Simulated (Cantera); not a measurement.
A Cantera script and its output.

```python
import numpy as np
import cantera as ct

gas = ct.Solution("gri30.yaml")


def delay(T, t_max=10):
    gas.TPX = T, 1000000, {'C2H4': 1, 'O2': 3.49, 'N2': 13.1}
    reactor = ct.IdealGasConstPressureReactor(gas, clone=False)
    net = ct.ReactorNet([reactor])
    net.rtol, net.atol = 1e-8, 1e-16
    while net.time < t_max:
        t_old, T_old = net.time, reactor.T
        net.step()
        if reactor.T > T + 400:  # ignition: a rise of 400 K
            return t_old + (T + 400 - T_old) / (reactor.T - T_old) * (net.time - t_old)
    return np.nan


taus = []
for T in [1225, 1300, 1375, 1450, 1525]:
    taus.append(delay(T))
    print(f"T0 = {T:6g} K   tau = {taus[-1]:.4e} s")

# d ln(tau) / d ln(k), from doubling and halving each rate constant
T, sens = 1375, []
for i in range(gas.n_reactions):
    gas.set_multiplier(2.0, i)
    up = delay(T)
    gas.set_multiplier(0.5, i)
    down = delay(T)
    gas.set_multiplier(1.0, i)
    sens.append((np.log(up / down) / np.log(4.0), gas.reaction(i).equation))
sens.sort(key=lambda x: -abs(x[0]))
print(f"sensitivities at {T} K")
for s, eq in sens[:10]:
    print(f"{s:8.3f}  {eq}")
```

Output:

```
T0 =   1225 K   tau = 5.1558e-04 s
T0 =   1300 K   tau = 9.8429e-05 s
T0 =   1375 K   tau = 2.3566e-05 s
T0 =   1450 K   tau = 8.9627e-06 s
T0 =   1525 K   tau = 4.9417e-06 s
sensitivities at 1375 K
  -1.164  H + O2 <=> O + OH
  -1.138  C2H3 + O2 <=> CH2CHO + O
   0.978  C2H3 + O2 <=> CH2O + HCO
  -0.918  C2H4 + O <=> CH2CHO + H
   0.872  C2H4 + O <=> CH3 + HCO
   0.576  H + O2 + N2 <=> HO2 + N2
   0.387  C2H4 + H (+M) <=> C2H5 (+M)
  -0.287  HCO + M <=> CO + H + M
   0.281  HCO + O2 <=> CO + HO2
  -0.222  C2H4 + H <=> C2H3 + H2
```

Computed with Cantera and GRI-Mech 3.0 (53 species, 325 reactions). GRI-Mech 3.0 was tuned for natural gas; its chemistry of ethylene as a main component is partial and can be far from experiment.
